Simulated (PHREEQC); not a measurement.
Part of a PHREEQC output (ion-association model, wateq4f.dat) (species under 1e-09 mol/kgw left out):

```
Initial solution 1.

-----------------------------Solution composition------------------------------

	Elements           Molality       Moles

	B                 1.500e-04   1.500e-04
	C(4)              3.332e-02   3.332e-02  Equilibrium with CO2(g)
	Cl                2.300e-04   2.300e-04
	Cu(2)             7.200e-02   7.200e-02
	F                 6.000e-04   6.000e-04
	K                 2.300e-04   2.300e-04
	S(6)              7.200e-02   7.200e-02

----------------------------Description of solution----------------------------

                                       pH  =   3.481      Charge balance
                                       pe  =   4.000
                        Activity of water  =   0.998
                 Ionic strength (mol/kgw)  =   1.551e-01
                       Mass of water (kg)  =   1.000e+00
                 Total alkalinity (eq/kg)  =  -6.000e-04
                       Total CO2 (mol/kg)  =   3.332e-02
                       Temperature (°C)  =  25.00
                  Electrical balance (eq)  =  -2.475e-13
 Percent error, 100*(Cat-|An|)/(Cat+|An|)  =  -0.00
                               Iterations  =  11
                                  Total H  = 1.110144e+02
                                  Total O  = 5.586178e+01

----------------------------Distribution of species----------------------------

                                               Log       Log       Log    mole V
   Species          Molality    Activity  Molality  Activity     Gamma  cm³/mol

   H+              4.094e-04   3.306e-04    -3.388    -3.481    -0.093      0.00
   H2O             5.551e+01   9.975e-01     1.744    -0.001     0.000     18.07
B             1.500e-04
   H3BO3           1.497e-04   1.552e-04    -3.825    -3.809     0.016     (0)
   BF2(OH)2-       2.349e-07   1.657e-07    -6.629    -6.781    -0.152     (0)
   BF(OH)3-        2.407e-08   1.697e-08    -7.618    -7.770    -0.152     (0)
   BF3OH-          2.346e-08   1.654e-08    -7.630    -7.781    -0.152     (0)
   BF4-            8.706e-09   6.138e-09    -8.060    -8.212    -0.152     (0)
C(4)          3.332e-02
   CO2             3.285e-02   3.405e-02    -1.483    -1.468     0.016     (0)
   CuHCO3+         4.104e-04   3.111e-04    -3.387    -3.507    -0.120     (0)
   HCO3-           5.998e-05   4.569e-05    -4.222    -4.340    -0.118     (0)
   CuCO3           4.562e-07   4.728e-07    -6.341    -6.325     0.016     (0)
Cl            2.300e-04
   Cl-             2.219e-04   1.623e-04    -3.654    -3.790    -0.136     (0)
   CuCl+           8.049e-06   5.935e-06    -5.094    -5.227    -0.132     (0)
Cu(2)         7.200e-02
   Cu+2            3.849e-02   1.359e-02    -1.415    -1.867    -0.452     (0)
   CuSO4           3.300e-02   3.420e-02    -1.482    -1.466     0.016     (0)
   CuHCO3+         4.104e-04   3.111e-04    -3.387    -3.507    -0.120     (0)
   CuF+            8.963e-05   6.793e-05    -4.048    -4.168    -0.120     (0)
   CuCl+           8.049e-06   5.935e-06    -5.094    -5.227    -0.132     (0)
   CuOH+           5.559e-07   4.099e-07    -6.255    -6.387    -0.132     (0)
   CuCO3           4.562e-07   4.728e-07    -6.341    -6.325     0.016     (0)
   Cu2(OH)2+2      2.228e-07   7.351e-08    -6.652    -7.134    -0.481     (0)
   Cu(OH)2         2.493e-09   2.584e-09    -8.603    -8.588     0.016     (0)
F             6.000e-04
   F-              3.778e-04   2.748e-04    -3.423    -3.561    -0.138     (0)
   HF              1.315e-04   1.363e-04    -3.881    -3.866     0.016     (0)
   CuF+            8.963e-05   6.793e-05    -4.048    -4.168    -0.120     (0)
   BF2(OH)2-       2.349e-07   1.657e-07    -6.629    -6.781    -0.152     (0)
   HF2-            1.975e-07   1.437e-07    -6.704    -6.843    -0.138     (0)
   H2F2            4.669e-08   4.838e-08    -7.331    -7.315     0.016     (0)
   BF(OH)3-        2.407e-08   1.697e-08    -7.618    -7.770    -0.152     (0)
   BF3OH-          2.346e-08   1.654e-08    -7.630    -7.781    -0.152     (0)
   BF4-            8.706e-09   6.138e-09    -8.060    -8.212    -0.152     (0)
K             2.300e-04
   K+              2.123e-04   1.553e-04    -3.673    -3.809    -0.136     (0)
   KSO4-           1.766e-05   1.345e-05    -4.753    -4.871    -0.118     (0)
S(6)          7.200e-02
   SO4-2           3.845e-02   1.233e-02    -1.415    -1.909    -0.494     (0)
   CuSO4           3.300e-02   3.420e-02    -1.482    -1.466     0.016     (0)
   HSO4-           5.308e-04   3.963e-04    -3.275    -3.402    -0.127     (0)
   KSO4-           1.766e-05   1.345e-05    -4.753    -4.871    -0.118     (0)

------------------------------Saturation indices-------------------------------

  Phase               SI** log IAP   log K(298 K,   1 atm)

  Antlerite        -1.88      6.41    8.29  Cu3(OH)4SO4
  Atacamite        -4.42      2.92    7.34  Cu2(OH)3Cl
  Azurite          -4.11     -0.36    3.75  Cu3(OH)2(CO3)2
  Brochantite      -3.84     11.50   15.34  Cu4(OH)6SO4
  Chalcanthite     -1.14     -3.78   -2.64  CuSO4:5H2O
  CO2(g)            0.00     -1.47   -1.47  CO2
  Cu(OH)2          -3.55      5.09    8.64  Cu(OH)2
  CuCO3            -3.43    -13.06   -9.63  CuCO3
  CuF2             -8.37     -8.99   -0.62  CuF2
  CuF2:2H2O        -4.44     -8.99   -4.55  CuF2:2H2O
  CuOCuSO4        -10.21      1.32   11.53  CuO:CuSO4
  CuSO4            -6.79     -3.78    3.01  CuSO4
  H2(g)           -14.96    -18.11   -3.15  H2
  H2O(g)           -1.51     -0.00    1.51  H2O
  Langite          -5.29     11.50   16.79  Cu4(OH)6SO4:H2O
  Malachite        -2.78      2.37    5.15  Cu2(OH)2CO3
  Melanothallite  -13.18     -9.45    3.73  CuCl2
  O2(g)           -53.27    -56.16   -2.89  O2
  Tenorite         -2.53      5.09    7.62  CuO

**For a gas, SI = log10(fugacity). Fugacity = pressure * phi / 1 atm.
  For ideal gases, phi = 1.
```

What share of the F does its main species hold, and what mean charge does dissolved F carry?

F- holds 63 % of the F; over all its species the charge per F is -0.48.

This is a speciation only: nothing precipitates in the calculation. Complexes and solids missing from the database can't appear. Real BF4- forms and hydrolyses slowly; the run takes it at equilibrium. Rows of some solids may be left out of the saturation table. The pe isn't typed and stays at its default of 4, so the indices of metals, sulfur and redox gases mean little.
